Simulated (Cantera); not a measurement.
A closed system holds: 1 mol SiC, 0.31 mol CO2, 9.9 mol N2, equilibrated at 1325 °C and 1330 Pa.

These are equilibrium values from Cantera (NASA tables, ideal gas, pure condensed phases), not measurements of a reactor. Candidate condensed phases: C, Si, SiC, SiO2, Si2N2O, Si3N4; 34 gas species. Mutual solubility and eutectic melting of coexisting phases are not modelled. Rates play no part.

Base state: N2 0.950, CO 0.0498, SiO 0.000633 (mole fractions); condensed: SiC(s) + Si2N2O(s).

Q: What changes in the equilibrium state with this change: pressure from 1330 Pa to 22.0 Pa?

A: 
```json
[
 {"species": "N2", "before": "0.950", "after": "0.941"},
 {"species": "CO", "before": "0.0498", "after": "0.0442"},
 {"species": "SiO", "before": "0.000633", "after": "0.0147"},
 {"species": "Si", "before": "1.54e-7", "after": "4.79e-5"},
 {"species": "SiC(s), mol", "before": "0.796", "after": "0.845"},
 {"species": "Si2N2O(s), mol", "before": "0.0990", "after": "0"}
]
```
